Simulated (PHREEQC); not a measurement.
Dissolve 0.077 mol/kgw RbCl and 0.093 mol/kgw NaAsO2 at 25 °C. Closed to the air; pH follows from the charge balance.

Equilibrium calculation in PHREEQC: ion-association model, wateq4f.dat.

| quantity | before | after |
|---|---|---|
| pH | 10.91 | 10.13 |
| ionic strength (mol/kgw) | 0.170 | 0.171 |

Q: Which change was made?
A. NaAsO2 left out
B. NaAsO2 from 0.093 to 0.0837 mol/kgw
C. temperature from 25 to 75 °C
D. 0.0038 mol/kgw CO2 added
E. RbCl from 0.077 to 0.0077 mol/kgw

A: D, 0.0038 mol/kgw CO2 added

This is a speciation only: nothing precipitates in the calculation.
